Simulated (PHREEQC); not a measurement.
Consider water at 25 °C with 0.062 mol Na2HPO4 and 5.3e-05 mol (NH4)2SO4 per kg of water. Closed to the air; pH follows from the charge balance.

The numbers come from PHREEQC with the ion-association model, wateq4f.dat.

Each row changes one thing in this solution. This is a speciation only: nothing precipitates in the calculation.

```tsv
case	pH	ionic strength (mol/kgw)	NH4+ (mol/kgw)	SO4-2 (mol/kgw)	NH4SO4- (mol/kgw)
as made	9.20	0.178	6.32e-5	4.48e-5	1.12e-8
Na2HPO4 replaced by H3PO4 at the same molality	1.76	0.0194	0.000106	2.50e-5	1.99e-8
temperature from 25 to 65 °C	8.87	0.178	2.26e-5	4.38e-5	3.59e-9
diluted 2-fold with water	9.26	0.0904	2.91e-5	2.37e-5	3.42e-9
diluted 5-fold with water	9.29	0.0366	1.09e-5	9.99e-6	7.04e-10
0.011 mol/kgw KI added	9.19	0.188	6.38e-5	4.42e-5	1.09e-8
0.0052 mol/kgw NaCl added	9.20	0.183	6.35e-5	4.46e-5	1.11e-8
(NH4)2SO4 from 5.3e-05 to 0.00053 mol/kgw	8.96	0.179	0.000760	0.000447	1.34e-6
Na2HPO4 replaced by NaI at the same molality	6.64	0.0621	0.000106	4.67e-5	2.75e-8
```

Species that the database lacks are ignored. H3PO4, which wateq4f.dat lacks, is added to it with the constant of phreeqc.dat. At this temperature some constants are extrapolated from 25 °C, and those without enthalpy data are left unchanged.
